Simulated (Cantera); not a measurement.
Charge: 1 mol SiC, 2.9 mol CO2, 5.2 mol N2, held at 1 atm.

Cantera equilibrium calculation (NASA polynomials, part measured and part estimated; ideal gas, pure solids and liquids). Candidate condensed phases: C, Si, SiC, SiO2, Si2N2O, Si3N4; 34 gas species. Mutual solubility and eutectic melting of coexisting phases are not modelled. The tables hold silica as quartz up to 1696 K and as liquid above; real silica turns to tridymite and cristobalite and melts near 1996 K. Rates play no part.

x: gas mole fraction; n: condensed amount in mol.

```tsv
T (°C)	x N2	x CO	x CO2	x SiO	x SiO2	x NO	n C(graphite)	n SiO2(β-quartz)	n Si2N2O(s)	n SiO2(condensed)	n SiO2(l)
800	0.590	0.388	0.0215	<1e-12	<1e-12	<1e-12	0.290	1.00	0	0	0
900	0.581	0.415	0.00486	<1e-12	<1e-12	<1e-12	0.144	1.00	0	0	0
1000	0.579	0.420	0.00129	1.41e-10	<1e-12	<1e-12	0.112	1.00	0	0	0
1100	0.578	0.422	0.000409	1.51e-8	<1e-12	<1e-12	0.104	1.00	0	0	0
1200	0.578	0.422	0.000153	8.53e-7	<1e-12	?	0.101	1.000	0	0	0
1300	0.570	0.430	0.000110	1.70e-5	1.90e-11	?	0	0.933	0.0336	0	0
1400	0.570	0.430	0.000116	0.000166	2.81e-10	?	0	0.932	0.0332	0	0
1500	0.569	0.429	0.000118	0.00124	2.98e-9	?	0	0	0.0299	0.929	0
1600	0.567	0.426	0.000119	0.00737	2.42e-8	?	0	0	0.0112	0.910	0
1700	0.565	0.423	0.000389	0.0113	1.57e-7	?	0	0	0	0.896	0
1800	0.564	0.422	0.00150	0.0124	8.48e-7	?	0	0	0	0	0.886
1900	0.563	0.418	0.00444	0.0153	3.89e-6	?	0	0	0	0	0.859
```

Problem. What belongs in the gaps?

Solution. 
- 1200, x NO: 2.33e-12
- 1300, x NO: 1.13e-11
- 1400, x NO: 6.46e-11
- 1500, x NO: 2.98e-10
- 1600, x NO: 1.16e-9
- 1700, x NO: 1.26e-8
- 1800, x NO: 1.44e-7
- 1900, x NO: 1.15e-6
